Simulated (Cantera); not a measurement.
Cantera with NASA thermochemical tables; ideal gases at 1 bar, condensed phases pure. Values are per mole of reaction as written; species without (g) are pure solids or liquids, kept so even where they would boil at 1 bar. NbO: taken at fixed stoichiometry.

5 H2(g) + 2 Nb2O5 = 4 Nb + 5 H2O2(g), with ΔH° = 3117.4 kJ and ΔS° = 389.7 J/K at 300 K.

### Question
How far is the shortcut ΔG° ≈ ΔH°(300 K) − T·ΔS°(300 K) from the full temperature-dependent value at 2025, 2125, 2225, 2325, 2425, 2525, 2625, 2725, 2825, 2925 K?

### Answer
```
T (K)  shortcut (kJ)  full (kJ)  difference (kJ)  difference in log10 K  condensed phases
-----  -------------  ---------  ---------------  ---------------------  ----------------
2025          2328.2     2551.2           -223.0                   5.75   Nb2O5(l), Nb(s)
2125          2289.3     2541.4           -252.1                   6.20   Nb2O5(l), Nb(s)
2225          2250.3     2532.2           -282.0                   6.62   Nb2O5(l), Nb(s)
2325          2211.3     2523.7           -312.4                   7.02   Nb2O5(l), Nb(s)
2425          2172.3     2515.8           -343.5                   7.40   Nb2O5(l), Nb(s)
2525          2133.4     2508.4           -375.0                   7.76   Nb2O5(l), Nb(s)
2625          2094.4     2501.5           -407.1                   8.10   Nb2O5(l), Nb(s)
2725          2055.4     2495.0           -439.6                   8.43   Nb2O5(l), Nb(s)
2825          2016.5     2486.1           -469.6                   8.68   Nb2O5(l), Nb(l)
2925          1977.5     2476.6           -499.1                   8.91   Nb2O5(l), Nb(l)
```
The shortcut ignores heat capacities and the phase changes listed.
